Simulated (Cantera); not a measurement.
Cantera run:

```python
import numpy as np
import cantera as ct

gas_names = """

""".split()
cond_names = """
    FeS(a) FeS(b) FeS(c) FeS(L) Fe(a) Fe(c) Fe(d) Fe(L) FeS2(s) S(cr1) S(cr2) S(L)
""".split()


# ... load() reads the species with a 1 bar reference pressure and builds the phases ...
species = {s.name: s for s in load("nasa_gas.yaml", gas_names) + load("nasa_condensed.yaml", cond_names)}
# Each term lists the table entries of one substance; the one whose range holds T is used.
reactions = {
    '2 FeS = Fe + FeS2':
        [(-2, ['FeS(a)', 'FeS(b)', 'FeS(c)', 'FeS(L)']), (1, ['Fe(a)', 'Fe(c)', 'Fe(d)', 'Fe(L)']), (1, ['FeS2(s)'])],
    '2 S + Fe = FeS2':
        [(-2, ['S(cr1)', 'S(cr2)', 'S(L)']), (-1, ['Fe(a)', 'Fe(c)', 'Fe(d)', 'Fe(L)']), (1, ['FeS2(s)'])],
}


def pick(names, T):
    return next(species[n] for n in names if species[n].thermo.min_temp <= T <= species[n].thermo.max_temp)


results = []
for label, terms in reactions.items():
    print(label)
    print("     T/K   dH/kJ  dS/(J/K)   dG/kJ   log10 K")
    for T in [748, 798, 848, 898, 948, 998]:
        used = [(nu, pick(names, T)) for nu, names in terms]
        dH = sum(nu * s.thermo.h(T) for nu, s in used) / 1e6
        dS = sum(nu * s.thermo.s(T) for nu, s in used) / 1e3
        dG = dH - T * dS / 1e3
        logK = -dG * 1e6 / (ct.gas_constant * T * np.log(10))
        results.append((label, T, dH, dS, dG, logK, [s.name for _, s in used]))
        print(f"{T:8g} {dH:8.1f} {dS:8.1f} {dG:8.1f} {logK:8.2f}")
```

Result:

```
2 FeS = Fe + FeS2
     T/K   dH/kJ  dS/(J/K)   dG/kJ   log10 K
     748     13.2    -81.3     74.1    -5.17
     798     13.0    -81.6     78.1    -5.11
     848     13.0    -81.6     82.2    -5.06
     898     13.2    -81.4     86.3    -5.02
     948     13.7    -80.9     90.3    -4.98
     998     14.4    -80.2     94.4    -4.94
2 S + Fe = FeS2
     T/K   dH/kJ  dS/(J/K)   dG/kJ   log10 K
     748   -187.2    -71.9   -133.4     9.32
     798   -188.2    -73.2   -129.8     8.50
     848   -189.3    -74.6   -126.1     7.77
     898   -190.7    -76.2   -122.3     7.12
     948   -192.4    -77.9   -118.5     6.53
     998   -194.1    -79.7   -114.5     6.00
```

Standard-state values (1 bar) from the NASA 1993 polynomials, evaluated with Cantera. FeS: taken at fixed stoichiometry. Condensed species are held in their standard states even where they would react or evaporate.
